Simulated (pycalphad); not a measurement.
An equivalent pycalphad script:

```python
from pycalphad import Database, equilibrium, calculate, variables as v
import numpy as np
db = Database('COST507.tdb')
comps = ['AL', 'SI', 'C', 'VA']
phases = ['AL4C3', 'AL4SIC4', 'AL8SIC7', 'CSI', 'DIAMOND_A4', 'FCC_A1', 'GRAPHITE', 'LIQUID']
eq = equilibrium(db, comps, phases, {v.X('SI'): 0.1288, v.X('C'): 0.0666, v.T: np.arange(1850, 499, -25), v.P: 101325, v.N: 1}, output=['HM', 'SM'])
```

CALPHAD calculation (pycalphad, COST 507 light-alloy database (1999)), 1 atm. The database dates from 1999; later assessments differ in places, in temperatures and in the compounds included. Amounts are mole fractions of atoms.

Results at three of the temperatures:

```
T = 1550.00 K, P = 101325 Pa, N = 1 mol of atoms
G = -88123 J/mol, H = 43277 J/mol, S = 84.77 J/(mol K)  (SER reference)
chemical potentials (J/mol): Al -89429, Si -91151, C -66489
phase             fraction      x(Al)      x(Si)       x(C)
LIQUID              0.8481     0.8591     0.1407   0.000179
AL8SIC7             0.1519     0.5000     0.0625     0.4375
```

```
T = 925.00 K, P = 101325 Pa, N = 1 mol of atoms
G = -39674 J/mol, H = 24203 J/mol, S = 69.06 J/(mol K)  (SER reference)
chemical potentials (J/mol): Al -38525, Si -29584, C -73064
phase             fraction      x(Al)      x(Si)       x(C)
LIQUID              0.8502     0.8681     0.1319   2.66e-10
AL4SIC4             0.1498     0.4444     0.1111     0.4444
```

```
T = 700.00 K, P = 101325 Pa, N = 1 mol of atoms
G = -27165 J/mol, H = 5355 J/mol, S = 46.46 J/(mol K)  (SER reference)
chemical potentials (J/mol): Al -24892, Si -17484, C -73346
phase             fraction      x(Al)      x(Si)       x(C)
FCC_A1              0.7406     0.9965     0.0035   4.75e-14
AL4SIC4             0.1499     0.4444     0.1111     0.4444
DIAMOND_A4          0.1095   2.92e-08     1.0000   4.92e-13
```

Changes of the phase set, refined by bisection:

| T (K) | phases above | phases below |
|---|---|---|
| 1849.2 | AL4C3 + liquid | AL4C3 + AL8SIC7 + liquid |
| 1794.7 | AL4C3 + AL8SIC7 + liquid | AL8SIC7 + liquid |
| 1432.6 | AL8SIC7 + liquid | AL4SIC4 + AL8SIC7 + liquid |
| 1355.9 | AL4SIC4 + AL8SIC7 + liquid | AL4SIC4 + liquid |
| 868.5 | AL4SIC4 + liquid | AL4SIC4 + diamond (Si) + liquid |
| 850.1 | AL4SIC4 + diamond (Si) + liquid | AL4SIC4 + diamond (Si) + fcc |
| 698 ± 1 | AL4SIC4 + diamond (Si) + fcc | AL8SIC7 + diamond (Si) + fcc |

Database names, with the compositions (at.%) that they take in these runs: AL4C3: Al 56 C 43 Si 1; AL8SIC7: Al 50 C 44 Si 6; AL4SIC4: Al 44 C 44 Si 11. FCC_A1 is fcc; DIAMOND_A4 is diamond (Si).
